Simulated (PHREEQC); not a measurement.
0.024 g of hydrous ferric oxide (600 m²/g; 0.2 weak and 0.005 strong sites per Fe, Dzombak-Morel constants, diffuse double layer) in 1 kg of water with 0.1 mol/kgw of an inert sodium salt and 5.8e-05 mol ZnSO4, 5e-06 mol PbCl2 and 2.3e-06 mol NaH2PO4, at 25 °C; the pH is set by adding NaOH or the inert anion's acid. Oxygen alone is held at its pressure in air (log pO2 = -0.68). The system is closed to CO2. Precipitation was switched off in this run.

All values are PHREEQC results (ion-association model, wateq4f.dat), not measurements.

| pH | S sorbed (%) | Zn sorbed (%) | Pb sorbed (%) | P sorbed (%) | surface charge σ (C/m²) | surface potential ψ (mV) |
|---|---|---|---|---|---|---|
| 4 | 21.1 | 0.0 | 7.4 | 99.3 | 0.166 | 113 |
| 4.5 | 18.6 | 0.0 | 20.3 | 99.6 | 0.156 | 110 |
| 5 | 14.6 | 0.0 | 26.7 | 99.7 | 0.139 | 104 |
| 5.5 | 9.5 | 0.1 | 33.6 | 99.8 | 0.116 | 96 |
| 6 | 4.8 | 0.4 | 57.7 | 99.8 | 0.093 | 84 |
| 6.5 | 1.9 | 2.5 | 86.6 | 99.8 | 0.070 | 72 |
| 7 | 0.8 | 10.9 | 96.4 | 99.6 | 0.055 | 61 |
| 7.5 | 0.4 | 24.4 | 98.4 | 99.4 | 0.051 | 58 |
| 8 | 0.2 | 35.6 | 98.6 | 98.9 | 0.049 | 56 |
| 8.5 | 0.1 | 41.0 | 98.4 | 96.7 | 0.044 | 51 |
| 9 | 0.0 | 40.7 | 98.7 | 85.4 | 0.028 | 36 |
| 9.5 | 0.0 | 37.8 | 99.2 | 45.9 | 0.009 | 12 |
| 10 | 0.0 | 34.6 | 99.4 | 9.6 | -0.010 | -14 |

Along this series the solution becomes supersaturated in solids that the run did not let form, among them Zn(OH)2-e, Clpyromorphite. Complexes and solids missing from the database can't appear. H3PO4, which wateq4f.dat lacks, is added to it with the constant of phreeqc.dat. The database has no phosphate complexes of Pb, Zn.
